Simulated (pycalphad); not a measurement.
An equivalent pycalphad script:

```python
from pycalphad import Database, equilibrium, calculate, variables as v
import numpy as np
db = Database('COST507.tdb')
comps = ['SI', 'TI', 'VA']
phases = ['BCC_A2', 'DIAMOND_A4', 'HCP_A3', 'LIQUID', 'SI2TI', 'SI3TI5', 'SI4TI5', 'SITI', 'SITI3']
eq = equilibrium(db, comps, phases, {v.X('TI'): 0.432, v.T: np.arange(2600, 499, -40), v.P: 101325, v.N: 1}, output=['HM', 'SM'])
```

All values are pycalphad results on the COST 507 light-alloy database (1999) (1 atm), not direct measurements. The data set is of 1999 and partly superseded. Phase fractions are per mole of atoms. Kinetics are ignored, which matters at the lower temperatures.

Results at three of the temperatures:

```
T = 2040.00 K, P = 101325 Pa, N = 1 mol of atoms
G = -176251 J/mol, H = 25082 J/mol, S = 98.69 J/(mol K)  (SER reference)
chemical potentials (J/mol): Si -141222, Ti -222308
phase             fraction      x(Si)      x(Ti)
LIQUID              1.0000     0.5680     0.4320
```

```
T = 1680.00 K, P = 101325 Pa, N = 1 mol of atoms
G = -144822 J/mol, H = -29765 J/mol, S = 68.49 J/(mol K)  (SER reference)
chemical potentials (J/mol): Si -92940, Ti -213038
phase             fraction      x(Si)      x(Ti)
SITI                0.5920     0.5000     0.5000
SI2TI               0.4080     0.6667     0.3333
```

```
T = 1600.00 K, P = 101325 Pa, N = 1 mol of atoms
G = -139409 J/mol, H = -32449 J/mol, S = 66.85 J/(mol K)  (SER reference)
chemical potentials (J/mol): Si -87815, Ti -207244
phase             fraction      x(Si)      x(Ti)
SITI                0.5920     0.5000     0.5000
SI2TI               0.4080     0.6667     0.3333
```

Changes of the phase set, refined by bisection:

| T (°C) | phases above | phases below |
|---|---|---|
| 1720.6 | liquid | liquid + SI4TI5 |
| 1570 ± 1 | liquid + SI4TI5 | liquid + SITI |
| 1474.2 | liquid + SITI | SI2TI + SITI |

Database names, with the compositions (at.%) that they take in these runs: SI4TI5: Ti 56 Si 44; SITI: Si 50 Ti 50; SI2TI: Si 67 Ti 33.
